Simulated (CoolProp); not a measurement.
Diethyl ether at 333.53 K and 0.09 MPa is throttled through a valve to 0.0478 MPa with no heat exchange. Each further row changes one setting.

Computed with CoolProp (reference Helmholtz-energy equation of state, Thol 2014).

```tsv
case	temperature change (K)	final density (kg/m³)
as stated	-1.1	1.30
outlet pressure 0.0143 MPa	-2.0	0.386
outlet pressure 0.0621 MPa	-0.8	1.70
```
